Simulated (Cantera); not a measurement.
A closed system holds: 1 mol FeCl2, a varied amount of H2O, 0.28 mol N2, held at 23.0 Pa.

Equilibrium computed with Cantera from the NASA thermochemical tables; the gas is ideal and each condensed phase is pure. Candidate condensed phases: Fe, FeCl2, FeCl3, FeO, Fe(OH)2, Fe(OH)3, Fe2O3, Fe3O4, H2O, NH4Cl; 37 gas species. Mutual solubility and eutectic melting of coexisting phases are not modelled. The tables' stoichiometric FeO is somewhat more stable than real wüstite, so its field is too wide. FeO: taken at fixed stoichiometry. Equilibrium is a limit: real reactors are often held back by kinetics, nucleation or transport.

Problem. What condenses at these points (T in K, n(H2O) in mol): (1475, 0.52); (1525, 2.1); (1375, 0.52); (1725, 0.66); (1775, 0.33)?

Solution. 
```tsv
T (K)	n(H2O) in mol	condensed phases	Fe condensed (%)
1475	0.52	FeO	33.2
1525	2.1	FeO + Fe3O4	63.5
1375	0.52	FeO + Fe3O4	35.4
1725	0.66	FeO	34.5
1775	0.33	FeO	21.8
```
